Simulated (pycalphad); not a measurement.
Al-Cu solution, phase LIQUID, at 1750 K; mixing quantities and activities refer to the pure elements in the same phase at that temperature, stable or not.

Computed with pycalphad from the COST 507 light-alloy database (1999), at 1 atm. These are 1990s assessments: newer ones move some temperatures and phases.

The enthalpy of mixing at x = 0.5 is -16.66 kJ/mol.

Q: Take a regular solution with Ω = 4 ΔH(0.5). How do its activities of Cu, and those of an ideal solution, compare with the assessed ones?

A: Ω = -66.6 kJ/mol, a = x exp[Ω(1 − x)²/RT].

| x(Cu) | ideal | regular | assessed | assessed / regular |
|---|---|---|---|---|
| 0.02 | 0.02 | 0.000246 | 0.00166 | 6.7 |
| 0.05 | 0.05 | 0.000802 | 0.00435 | 5.4 |
| 0.1 | 0.1 | 0.00245 | 0.00954 | 3.9 |
| 0.2 | 0.2 | 0.0107 | 0.0238 | 2.2 |
| 0.3 | 0.3 | 0.0318 | 0.0467 | 1.5 |
| 0.4 | 0.4 | 0.0769 | 0.0846 | 1.1 |
| 0.5 | 0.5 | 0.159 | 0.148 | 0.93 |
| 0.6 | 0.6 | 0.288 | 0.249 | 0.86 |
| 0.7 | 0.7 | 0.464 | 0.402 | 0.87 |
| 0.8 | 0.8 | 0.666 | 0.608 | 0.91 |
| 0.9 | 0.9 | 0.860 | 0.834 | 0.97 |
| 0.95 | 0.95 | 0.939 | 0.931 | 0.99 |
| 0.98 | 0.98 | 0.978 | 0.977 | 1.00 |
The regular model is symmetric and has no excess entropy; the assessment has an excess entropy of -2.0 J/(mol K) at x = 0.5, and ΔH = -8.01 at x = 0.2 against -13.63 kJ/mol at 0.8.
